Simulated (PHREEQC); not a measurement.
PHREEQC input (ion-association model, phreeqc.dat):

```
SOLUTION 1
  temp 25
  units mmol/kgw
  pH 7 charge
  S(6) 8.253
  Cu(2) 8.2
  Cl 0.36
  Fe(3) 0.12
END
```

Output (species under 1e-12 mol/kgw left out):

```
Initial solution 1.

-----------------------------Solution composition------------------------------

	Elements           Molality       Moles

	Cl                3.600e-04   3.600e-04
	Cu(2)             8.200e-03   8.200e-03
	Fe(3)             1.200e-04   1.200e-04
	S(6)              8.253e-03   8.253e-03

----------------------------Description of solution----------------------------

                                       pH  =   3.779      Charge balance
                                       pe  =   4.000
    Specific Conductance (µS/cm,  25°C)  = 1389
                        Density (g/cm³)  =   0.99840
                               Volume (L)  =   1.00294
                        Activity of water  =   1.000
                 Ionic strength (mol/kgw)  =   2.409e-02
                       Mass of water (kg)  =   1.000e+00
                 Total alkalinity (eq/kg)  =  -3.460e-04
                       Temperature (°C)  =  25.00
                  Electrical balance (eq)  =   1.885e-13
 Percent error, 100*(Cat-|An|)/(Cat+|An|)  =   0.00
                               Iterations  =   8
                                  Total H  = 1.110128e+02
                                  Total O  = 5.553937e+01

----------------------------Distribution of species----------------------------

                                               Log       Log       Log    mole V
   Species          Molality    Activity  Molality  Activity     Gamma  cm³/mol

   H+              1.885e-04   1.663e-04    -3.725    -3.779    -0.054      0.00
   OH-             7.101e-11   6.083e-11   -10.149   -10.216    -0.067     -3.97
   H2O             5.551e+01   9.997e-01     1.744    -0.000     0.000     18.07
Cl            3.600e-04
   Cl-             3.567e-04   3.062e-04    -3.448    -3.514    -0.066     18.19
   CuCl+           3.253e-06   2.796e-06    -5.488    -5.553    -0.066      0.76
   FeCl+2          9.586e-09   5.362e-09    -8.018    -8.271    -0.252     (0)
   CuCl2           4.572e-10   4.597e-10    -9.340    -9.338     0.002     31.02
   FeCl2+          8.479e-12   7.333e-12   -11.072   -11.135    -0.063     (0)
Cu(2)         8.200e-03
   Cu+2            5.929e-03   3.393e-03    -2.227    -2.469    -0.242    -26.26
   CuSO4           2.267e-03   2.280e-03    -2.645    -2.642     0.002     13.09
   CuCl+           3.253e-06   2.796e-06    -5.488    -5.553    -0.066      0.76
   CuOH+           2.372e-07   2.039e-07    -6.625    -6.691    -0.066     (0)
   Cu2(OH)2+2      3.306e-08   1.819e-08    -7.481    -7.740    -0.259     (0)
   Cu(OH)2         2.546e-09   2.560e-09    -8.594    -8.592     0.002     (0)
   CuCl2           4.572e-10   4.597e-10    -9.340    -9.338     0.002     31.02
Fe(3)         1.200e-04
   Fe(OH)2+        5.166e-05   4.478e-05    -4.287    -4.349    -0.062     (0)
   FeOH+2          4.023e-05   2.250e-05    -4.395    -4.648    -0.252     (0)
   FeSO4+          2.420e-05   2.093e-05    -4.616    -4.679    -0.063     (0)
   Fe+3            1.785e-06   5.799e-07    -5.748    -6.237    -0.488     (0)
   Fe(SO4)2-       1.749e-06   1.507e-06    -5.757    -5.822    -0.065     (0)
   Fe2(OH)2+4      1.485e-07   1.363e-08    -6.828    -7.866    -1.037     (0)
   Fe(OH)3         3.448e-08   3.467e-08    -7.462    -7.460     0.002     (0)
   FeHSO4+2        1.694e-08   9.321e-09    -7.771    -8.031    -0.259     (0)
   FeCl+2          9.586e-09   5.362e-09    -8.018    -8.271    -0.252     (0)
   Fe3(OH)4+5      5.327e-09   1.275e-10    -8.274    -9.894    -1.621     (0)
   FeCl2+          8.479e-12   7.333e-12   -11.072   -11.135    -0.063     (0)
S(6)          8.253e-03
   SO4-2           5.896e-03   3.291e-03    -2.229    -2.483    -0.253     14.98
   CuSO4           2.267e-03   2.280e-03    -2.645    -2.642     0.002     13.09
   HSO4-           6.179e-05   5.322e-05    -4.209    -4.274    -0.065     40.39
   FeSO4+          2.420e-05   2.093e-05    -4.616    -4.679    -0.063     (0)
   Fe(SO4)2-       1.749e-06   1.507e-06    -5.757    -5.822    -0.065     (0)
   FeHSO4+2        1.694e-08   9.321e-09    -7.771    -8.031    -0.259     (0)

------------------------------Saturation indices-------------------------------

  Phase               SI** log IAP   log K(298 K,   1 atm)

  Fe(OH)3(a)        0.21      5.10    4.89  Fe(OH)3
  Goethite          6.10      5.10   -1.00  FeOOH
  H2(g)           -15.61    -18.71   -3.10  H2
  H2O(g)           -1.50     -0.00    1.50  H2O
  Hematite         14.21     10.20   -4.01  Fe2O3
  O2(g)           -52.07    -54.96   -2.89  O2

**For a gas, SI = log10(fugacity). Fugacity = pressure * phi / 1 atm.
  For ideal gases, phi = 1.
```

Precipitation was switched off in this run. Saturation is exceeded, for instance for Fe(OH)3(a), Hematite (slow to form); the values hold only as long as no solid forms. Complexes and solids missing from the database can't appear. Rows of some solids may be left out of the saturation table. The pe isn't typed and stays at its default of 4, so the indices of metals, sulfur and redox gases mean little.
